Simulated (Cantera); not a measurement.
An adiabatic, constant-pressure homogeneous reactor starts with C2H4 : O2 : N2 = 1 : 1.88 : 7.05 (molar parts), at 1300 K and 0.620 bar. Integrator tolerance rtol = 1e-08.

Computed with Cantera and GRI-Mech 3.0 (53 species, 325 reactions). GRI-Mech 3.0 was tuned for natural gas; its chemistry of ethylene as a main component is partial and can be far from experiment.

What does this change do: initial temperature 1300 to 1348 K?


```csv
quantity,before,after
time of steepest temperature rise,0.150 ms,0.106 ms
temperature at 4.00 s,2728 K,2748 K
equilibrium temperature,2728 K,2748 K
x(C2H4) at 4.00 s,<1e-12 (gas-phase equilibrium <1e-12),<1e-12 (gas-phase equilibrium <1e-12)
x(O2) at 4.00 s,0.00134 (gas-phase equilibrium 0.00134),0.00154 (gas-phase equilibrium 0.00154)
x(CH2O) at 4.00 s,2.09e-9 (gas-phase equilibrium 2.09e-9),2.09e-9 (gas-phase equilibrium 2.09e-9)
x(HCO) at 4.00 s,1.79e-7 (gas-phase equilibrium 1.79e-7),1.89e-7 (gas-phase equilibrium 1.89e-7)
x(H) at 4.00 s,0.0196 (gas-phase equilibrium 0.0196),0.0212 (gas-phase equilibrium 0.0212)
x(C2H6) at 4.00 s,<1e-12 (gas-phase equilibrium <1e-12),<1e-12 (gas-phase equilibrium <1e-12)
```
